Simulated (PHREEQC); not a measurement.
PHREEQC input (ion-association model, phreeqc.dat):

```
SOLUTION 1
  temp 25
  units mol/kgw
  pH 7 charge
  N(5) 0.2051
  Al 0.0017
  S(6) 0.00028
  Cu(2) 0.00028
  C(4) 1 CO2(g) -3.5
END
```

Output:

```
Initial solution 1.

-----------------------------Solution composition------------------------------

	Elements           Molality       Moles

	Al                1.700e-03   1.700e-03
	C(4)              1.025e-05   1.025e-05  Equilibrium with CO2(g)
	Cu(2)             2.800e-04   2.800e-04
	N(5)              2.051e-01   2.051e-01
	S(6)              2.800e-04   2.800e-04

----------------------------Description of solution----------------------------

                                       pH  =   0.799      Charge balance
                                       pe  =   4.000
    Specific Conductance (µS/cm,  25°C)  = 66473
                        Density (g/cm³)  =   1.00394
                               Volume (L)  =   1.00903
                        Activity of water  =   0.993
                 Ionic strength (mol/kgw)  =   2.108e-01
                       Mass of water (kg)  =   1.000e+00
                 Total alkalinity (eq/kg)  =  -2.000e-01
                       Total CO2 (mol/kg)  =   1.025e-05
                       Temperature (°C)  =  25.00
                  Electrical balance (eq)  =   1.614e-15
 Percent error, 100*(Cat-|An|)/(Cat+|An|)  =   0.00
                               Iterations  =  21
                                  Total H  = 1.112124e+02
                                  Total O  = 5.612266e+01

----------------------------Distribution of species----------------------------

                                               Log       Log       Log    mole V
   Species          Molality    Activity  Molality  Activity     Gamma  cm³/mol

   H+              1.998e-01   1.589e-01    -0.699    -0.799    -0.099      0.00
   OH-             9.001e-14   6.325e-14   -13.046   -13.199    -0.153     -3.48
   H2O             5.551e+01   9.931e-01     1.744    -0.003     0.000     18.07
Al            1.700e-03
   Al+3            1.689e-03   2.156e-04    -2.772    -3.666    -0.894    -40.80
   AlSO4+          1.043e-05   7.565e-06    -4.982    -5.121    -0.139     (0)
   AlHSO4+2        3.473e-07   1.066e-07    -6.459    -6.972    -0.513     (0)
   AlOH+2          4.393e-08   1.338e-08    -7.357    -7.873    -0.516    -26.92
   Al(SO4)2-       3.660e-09   2.655e-09    -8.437    -8.576    -0.139     (0)
   Al(OH)2+        8.822e-13   6.554e-13   -12.054   -12.183    -0.129     (0)
   Al(OH)3         5.749e-19   6.034e-19   -18.240   -18.219     0.021     (0)
   Al(OH)4-        9.799e-24   7.107e-24   -23.009   -23.148    -0.139     (0)
C(4)          1.025e-05
   CO2             1.025e-05   1.076e-05    -4.989    -4.968     0.021     34.43
   HCO3-           4.025e-11   2.991e-11   -10.395   -10.524    -0.129     25.57
   (CO2)2          2.025e-12   2.125e-12   -11.694   -11.673     0.021     68.87
   CuHCO3+         1.816e-12   1.352e-12   -11.741   -11.869    -0.128     (0)
   CuCO3           4.072e-18   4.274e-18   -17.390   -17.369     0.021     (0)
   CO3-2           2.897e-20   8.825e-21   -19.538   -20.054    -0.516     -3.56
   Cu(CO3)2-2      1.547e-34   4.749e-35   -33.811   -34.323    -0.513     (0)
Cu(2)         2.800e-04
   Cu+2            2.798e-04   9.019e-05    -3.553    -4.045    -0.492    -25.74
   CuSO4           1.946e-07   2.043e-07    -6.711    -6.690     0.021     13.09
   CuOH+           7.888e-12   5.636e-12   -11.103   -11.249    -0.146     (0)
   CuHCO3+         1.816e-12   1.352e-12   -11.741   -11.869    -0.128     (0)
   Cu(OH)2         7.009e-17   7.357e-17   -16.154   -16.133     0.021     (0)
   Cu2(OH)2+2      4.527e-17   1.390e-17   -16.344   -16.857    -0.513     (0)
   CuCO3           4.072e-18   4.274e-18   -17.390   -17.369     0.021     (0)
   Cu(OH)3-        3.722e-29   2.770e-29   -28.429   -28.557    -0.128     (0)
   Cu(CO3)2-2      1.547e-34   4.749e-35   -33.811   -34.323    -0.513     (0)
   Cu(OH)4-2       1.125e-40   0.000e+00   -39.949   -40.462    -0.513     (0)
H(0)          3.407e-13
   H2              1.703e-13   1.788e-13   -12.769   -12.748     0.021     28.61
N(5)          2.051e-01
   NO3-            2.051e-01   1.415e-01    -0.688    -0.849    -0.161     29.91
O(0)          0.000e+00
   O2              0.000e+00   0.000e+00   -66.912   -66.891     0.021     30.40
S(6)          2.800e-04
   HSO4-           2.303e-04   1.714e-04    -3.638    -3.766    -0.128     40.66
   SO4-2           3.869e-05   1.110e-05    -4.412    -4.955    -0.542     16.13
   AlSO4+          1.043e-05   7.565e-06    -4.982    -5.121    -0.139     (0)
   AlHSO4+2        3.473e-07   1.066e-07    -6.459    -6.972    -0.513     (0)
   CuSO4           1.946e-07   2.043e-07    -6.711    -6.690     0.021     13.09
   Al(SO4)2-       3.660e-09   2.655e-09    -8.437    -8.576    -0.139     (0)

------------------------------Saturation indices-------------------------------

  Phase               SI** log IAP   log K(298 K,   1 atm)

  Al(OH)3(a)      -12.08     -1.28   10.80  Al(OH)3
  CO2(g)           -3.50     -4.97   -1.47  CO2	 Pressure   0.0 atm, phi 1.000
  Gibbsite         -9.39     -1.28    8.11  Al(OH)3
  H2(g)            -9.65    -12.75   -3.10  H2
  H2O(g)           -1.51     -0.00    1.50  H2O
  O2(g)           -64.00    -66.89   -2.89  O2

**For a gas, SI = log10(fugacity). Fugacity = pressure * phi / 1 atm.
  For ideal gases, phi = 1.
```

No solid was allowed to form. Species that the database lacks are ignored. Rows of some solids may be left out of the saturation table. The pe isn't typed and stays at its default of 4, so the indices of metals, sulfur and redox gases mean little.
